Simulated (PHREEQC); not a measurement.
Part of a PHREEQC output (ion-association model, wateq4f.dat) (species under 1e-09 mol/kgw left out):

```
Initial solution 1.

-----------------------------Solution composition------------------------------

	Elements           Molality       Moles

	F                 2.719e-02   2.719e-02
	K                 1.900e-04   1.900e-04

----------------------------Description of solution----------------------------

                                       pH  =   2.397      Charge balance
                                       pe  =   4.000
                        Activity of water  =   0.999
                 Ionic strength (mol/kgw)  =   4.466e-03
                       Mass of water (kg)  =   1.000e+00
                 Total alkalinity (eq/kg)  =  -2.700e-02
                       Temperature (°C)  =  15.00
                  Electrical balance (eq)  =   5.119e-12
 Percent error, 100*(Cat-|An|)/(Cat+|An|)  =   0.00
                               Iterations  =   7
                                  Total H  = 1.110394e+02
                                  Total O  = 5.550622e+01

----------------------------Distribution of species----------------------------

                                               Log       Log       Log    mole V
   Species          Molality    Activity  Molality  Activity     Gamma  cm³/mol

   H+              4.276e-03   4.009e-03    -2.369    -2.397    -0.028      0.00
   H2O             5.551e+01   9.995e-01     1.744    -0.000     0.000     18.03
F             2.719e-02
   HF              1.959e-02   1.961e-02    -1.708    -1.708     0.000     (0)
   F-              4.179e-03   3.890e-03    -2.379    -2.410    -0.031     (0)
   H2F2            1.424e-03   1.425e-03    -2.847    -2.846     0.000     (0)
   HF2-            2.873e-04   2.674e-04    -3.542    -3.573    -0.031     (0)
K             1.900e-04
   K+              1.900e-04   1.769e-04    -3.721    -3.752    -0.031     (0)

------------------------------Saturation indices-------------------------------

  Phase               SI** log IAP   log K(288 K,   1 atm)

  H2(g)           -12.79    -15.90   -3.11  H2
  H2O(g)           -1.78     -0.00    1.78  H2O
  O2(g)           -61.11    -63.92   -2.81  O2

**For a gas, SI = log10(fugacity). Fugacity = pressure * phi / 1 atm.
  For ideal gases, phi = 1.
```

**Question.** What share of the F does its main species hold, and what mean charge does dissolved F carry?

**Answer.** HF holds 72 % of the F; over all its species the charge per F is -0.16.

This is a speciation only: nothing precipitates in the calculation. Complexes and solids missing from the database can't appear. wateq4f.dat counts part of the HF as a dimer, H2F2, which phreeqc.dat doesn't know; its constant is uncertain. Rows of some solids may be left out of the saturation table. The pe isn't typed and stays at its default of 4, so the indices of metals, sulfur and redox gases mean little. Solids whose constants lack an enthalpy keep their 25 °C log K in the table.
